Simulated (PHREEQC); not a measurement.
PHREEQC input (ion-association model, phreeqc.dat):

```
SOLUTION 1
  temp 20
  units mmol/kgw
  pH 7 charge
  B 8.952
  Na 0.026
END
```

Output (species under 1e-12 mol/kgw left out):

```
Initial solution 1.

-----------------------------Solution composition------------------------------

	Elements           Molality       Moles

	B                 8.952e-03   8.952e-03
	Na                2.600e-05   2.600e-05

----------------------------Description of solution----------------------------

                                       pH  =   6.744      Charge balance
                                       pe  =   4.000
    Specific Conductance (µS/cm,  20°C)  = 1
                        Density (g/cm³)  =   0.99841
                               Volume (L)  =   1.00215
                        Activity of water  =   1.000
                 Ionic strength (mol/kgw)  =   2.618e-05
                       Mass of water (kg)  =   1.000e+00
                 Total alkalinity (eq/kg)  =   2.600e-05
                       Temperature (°C)  =  20.00
                  Electrical balance (eq)  =  -3.157e-14
 Percent error, 100*(Cat-|An|)/(Cat+|An|)  =  -0.00
                               Iterations  =   4
                                  Total H  = 1.110393e+02
                                  Total O  = 5.553307e+01

----------------------------Distribution of species----------------------------

                                               Log       Log       Log    mole V
   Species          Molality    Activity  Molality  Activity     Gamma  cm³/mol

   H+              1.812e-07   1.801e-07    -6.742    -6.744    -0.003      0.00
   OH-             3.823e-08   3.800e-08    -7.418    -7.420    -0.003     -4.35
   H2O             5.551e+01   9.998e-01     1.744    -0.000     0.000     18.05
B             8.952e-03
   H3BO3           8.926e-03   8.926e-03    -2.049    -2.049     0.000     38.83
   H2BO3-          2.614e-05   2.599e-05    -4.583    -4.585    -0.003     (0)
Na            2.600e-05
   Na+             2.600e-05   2.585e-05    -4.585    -4.588    -0.003     -1.80

------------------------------Saturation indices-------------------------------

  Phase               SI** log IAP   log K(293 K,   1 atm)

  H2(g)           -21.53    -24.62   -3.09  H2
  H2O(g)           -1.63     -0.00    1.63  H2O
  O2(g)           -41.93    -44.79   -2.85  O2

**For a gas, SI = log10(fugacity). Fugacity = pressure * phi / 1 atm.
  For ideal gases, phi = 1.
```

Precipitation was switched off in this run. Rows of some solids may be left out of the saturation table. The pe isn't typed and stays at its default of 4, so the indices of metals, sulfur and redox gases mean little. The printed conductance leaves out ions that have no diffusion coefficient in the database.
